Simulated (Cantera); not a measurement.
A perfectly stirred reactor is fed with C2H4 : O2 : N2 = 1 : 5.17 : 19.4 (molar parts), equivalence ratio 0.58, at 1100000 Pa; it is adiabatic with a 725 K inlet, and is followed from long to short residence time, starting on the burning branch (τ in s: 0.04, 0.016, 0.0067, 0.0028, 0.0011, 0.00047, 0.00019, 8e-05, 3.3e-05, 1.4e-05).

Computed with Cantera and GRI-Mech 3.0 (53 species, 325 reactions). GRI-Mech 3.0 was tuned for natural gas; its chemistry of ethylene as a main component is partial and can be far from experiment.

Q: What does this change do: inlet temperature 725 to 375 K?

A: 
| quantity | before | after |
|---|---|---|
| blow-out, bracketed by the residence times tried | burning at 14.0 µs, the shortest tried | burning at 80.0 µs, out at 33.0 µs |
| x(C2H4) at τ = 40.0 ms | 9.93e-7 | 4.24e-6 |
| x(O2) at τ = 40.0 ms | 0.0842 | 0.0848 |
| x(HO2) at τ = 40.0 ms | 3.57e-6 | 1.84e-6 |
| x(NO) at τ = 40.0 ms | 0.000840 | 2.25e-5 |
| x(C2H6) at τ = 40.0 ms | <1e-12 | 2.97e-12 |
| x(C2H4) at τ = 0.470 ms | 3.57e-5 | 8.83e-5 |
| x(O2) at τ = 0.470 ms | 0.0855 | 0.0867 |
| x(HO2) at τ = 0.470 ms | 1.08e-5 | 2.52e-5 |
| x(NO) at τ = 0.470 ms | 6.48e-5 | 9.35e-6 |
| x(C2H6) at τ = 0.470 ms | 1.31e-10 | 2.42e-9 |

Q: What does this change do: pressure from 1100000 Pa to 510000 Pa?

A: 
| quantity | before | after |
|---|---|---|
| blow-out, bracketed by the residence times tried | burning at 14.0 µs, the shortest tried | burning at 14.0 µs, the shortest tried |
| x(C2H4) at τ = 40.0 ms | 9.93e-7 | 1.61e-6 |
| x(O2) at τ = 40.0 ms | 0.0842 | 0.0843 |
| x(HO2) at τ = 40.0 ms | 3.57e-6 | 2.99e-6 |
| x(NO) at τ = 40.0 ms | 0.000840 | 0.000629 |
| x(C2H6) at τ = 40.0 ms | <1e-12 | <1e-12 |
| x(C2H4) at τ = 0.470 ms | 3.57e-5 | 4.09e-5 |
| x(O2) at τ = 0.470 ms | 0.0855 | 0.0858 |
| x(HO2) at τ = 0.470 ms | 1.08e-5 | 1.23e-5 |
| x(NO) at τ = 0.470 ms | 6.48e-5 | 6.42e-5 |
| x(C2H6) at τ = 0.470 ms | 1.31e-10 | 1.30e-10 |
